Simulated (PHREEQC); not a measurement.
PHREEQC input (ion-association model, phreeqc.dat):

```
SOLUTION 1
  temp 20
  units mol/kgw
  pH 7 charge
  S(6) 0.078
  Fe(2) 0.078
END
```

Output (species under 1e-12 mol/kgw left out):

```
Initial solution 1.

-----------------------------Solution composition------------------------------

	Elements           Molality       Moles

	Fe(2)             7.800e-02   7.800e-02
	S(6)              7.800e-02   7.800e-02

----------------------------Description of solution----------------------------

                                       pH  =   5.925      Charge balance
                                       pe  =   4.000
    Specific Conductance (µS/cm,  20°C)  = 6840
                        Density (g/cm³)  =   1.00951
                               Volume (L)  =   1.00232
                        Activity of water  =   0.998
                 Ionic strength (mol/kgw)  =   1.803e-01
                       Mass of water (kg)  =   1.000e+00
                 Total alkalinity (eq/kg)  =   3.240e-17
                       Temperature (°C)  =  20.00
                  Electrical balance (eq)  =   1.270e-14
 Percent error, 100*(Cat-|An|)/(Cat+|An|)  =   0.00
                               Iterations  =   7
                                  Total H  = 1.110124e+02
                                  Total O  = 5.581822e+01

----------------------------Distribution of species----------------------------

                                               Log       Log       Log    mole V
   Species          Molality    Activity  Molality  Activity     Gamma  cm³/mol

   H+              1.480e-06   1.188e-06    -5.830    -5.925    -0.095      0.00
   OH-             8.016e-09   5.748e-09    -8.096    -8.240    -0.144     -3.78
   H2O             5.551e+01   9.979e-01     1.744    -0.001     0.000     18.05
Fe(2)         7.800e-02
   Fe+2            4.507e-02   1.534e-02    -1.346    -1.814    -0.468    -21.64
   FeSO4           3.292e-02   3.432e-02    -1.483    -1.464     0.018     24.60
   FeOH+           3.728e-06   2.785e-06    -5.428    -5.555    -0.127     (0)
   FeHSO4+         3.513e-07   2.644e-07    -6.454    -6.578    -0.123     (0)
   Fe(OH)2         1.227e-11   1.279e-11   -10.911   -10.893     0.018     (0)
S(6)          7.800e-02
   SO4-2           4.507e-02   1.381e-02    -1.346    -1.860    -0.514     15.21
   FeSO4           3.292e-02   3.432e-02    -1.483    -1.464     0.018     24.60
   HSO4-           1.905e-06   1.434e-06    -5.720    -5.844    -0.123     40.25
   FeHSO4+         3.513e-07   2.644e-07    -6.454    -6.578    -0.123     (0)

------------------------------Saturation indices-------------------------------

  Phase               SI** log IAP   log K(293 K,   1 atm)

  H2(g)           -19.89    -22.98   -3.09  H2
  H2O(g)           -1.63     -0.00    1.63  H2O
  Melanterite      -1.41     -3.68   -2.27  FeSO4:7H2O
  O2(g)           -45.21    -48.07   -2.85  O2

**For a gas, SI = log10(fugacity). Fugacity = pressure * phi / 1 atm.
  For ideal gases, phi = 1.
```

Precipitation was switched off in this run. Rows of some solids may be left out of the saturation table. The pe isn't typed and stays at its default of 4, so the indices of metals, sulfur and redox gases mean little.
